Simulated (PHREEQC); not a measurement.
PHREEQC input (Pitzer model, pitzer.dat):

```
SOLUTION 1
  temp 20
  units mol/kgw
  pH 7 charge
  C(4) 2.148
  K 4.2
  Na 0.048
END
```

Output:

```
Initial solution 1.

-----------------------------Solution composition------------------------------

	Elements           Molality       Moles

	C(4)              2.148e+00   2.148e+00
	K                 4.200e+00   4.200e+00
	Na                4.800e-02   4.800e-02

----------------------------Description of solution----------------------------

                                       pH  =  11.528      Charge balance
                                       pe  =   4.000
    Specific Conductance (µS/cm,  20°C)  = 115940
                        Density (g/cm³)  =   1.20411
                               Volume (L)  =   1.07489
                        Activity of water  =   0.900
                 Ionic strength (mol/kgw)  =   6.347e+00
                       Mass of water (kg)  =   1.000e+00
                 Total alkalinity (eq/kg)  =   4.248e+00
                       Total CO2 (mol/kg)  =   2.148e+00
                       Temperature (°C)  =  20.00
                  Electrical balance (eq)  =  -3.523e-14
 Percent error, 100*(Cat-|An|)/(Cat+|An|)  =  -0.00
                               Iterations  =  17
                         Gamma iterations  =   4
                      Osmotic coefficient  =   0.91648
                         Density of water  =   0.99820
                                  Total H  = 1.110624e+02
                                  Total O  = 6.195120e+01

----------------------------Distribution of species----------------------------

                                                    MacInnes  MacInnes
                                MacInnes       Log       Log       Log    mole V
   Species          Molality    Activity  Molality  Activity     Gamma  cm³/mol

   OH-             9.821e-04   2.079e-03    -3.008    -2.682     0.326      4.83
   H+              1.817e-11   2.962e-12   -10.741   -11.528    -0.788      0.00
   H2O             5.551e+01   8.998e-01     1.744    -0.046     0.000     18.05
C(4)          2.148e+00
   CO3-2           2.099e+00   3.053e-01     0.322    -0.515    -0.837      9.32
   HCO3-           4.898e-02   2.199e-02    -1.310    -1.658    -0.348     37.88
   CO2             1.101e-07   1.703e-07    -6.958    -6.769     0.190     34.19
K             4.200e+00
   K+              4.200e+00   1.837e+00     0.623     0.264    -0.359     12.29
Na            4.800e-02
   Na+             4.800e-02   1.259e-02    -1.319    -1.900    -0.581      1.23

------------------------------Saturation indices-------------------------------

  Phase               SI** log IAP   log K(293 K,   1 atm)

  CO2(g)           -5.36     -6.77   -1.41  CO2
  H2O(g)           -1.68     -0.05    1.63  H2O
  Kalicinite       -1.84    -11.78   -9.94  KHCO3
  Nahcolite        -3.20    -13.94  -10.74  NaHCO3
  Natron           -3.95     -4.77   -0.82  Na2CO3:10H2O
  Trona            -6.97    -18.35  -11.38  Na3H(CO3)2:2H2O

**For a gas, SI = log10(fugacity). Fugacity = pressure * phi / 1 atm.
  For ideal gases, phi = 1.
```

No solid was allowed to form. In brines, pH and single-ion activities rest on the MacInnes convention. Rows of some solids may be left out of the saturation table. The pe isn't typed and stays at its default of 4, so the indices of metals, sulfur and redox gases mean little.
